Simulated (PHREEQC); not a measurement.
Predominance of Mn at 25 °C: total Mn 0.002 mol/kgw, in an inert sodium salt; pH is set by adding NaOH or an inert acid, and the ionic strength runs from 0.011 to 0.54 mol/kgw over the map. No CO2 enters from the air. The second axis is log10 of total C(4) in mol/kgw; Mn is present as Mn(2), closed to oxygen. Only these solids could form: Rhodochrosite, Pyrochroite.  Each point names the form that holds most of the Mn.

All values are PHREEQC results (ion-association model, wateq4f.dat), not measurements.

```
log total C(4) | pH from 4 to 13 in steps of 0.75
    -1 | aabbbbbbbbbcc
 -1.33 | aabbbbbbbbbcc
 -1.67 | aabbbbbbbbbcc
    -2 | aabbbbbbbbbcc
 -2.33 | aaabbbbbbbbcc
 -2.67 | aaabbbbbbbbcc
    -3 | aaaaaabbbcccc
 -3.33 | aaaaaaaaccccc
 -3.67 | aaaaaaacccccc
    -4 | aaaaaaacccccc
 -4.33 | aaaaaaacccccc
 -4.67 | aaaaaaacccccc
    -5 | aaaaaaacccccc
```

Key: a = Mn+2, b = Rhodochrosite (solid), c = Pyrochroite (solid).

Phases and species missing from the database can't appear, and slow reactions may keep a real system off this map.
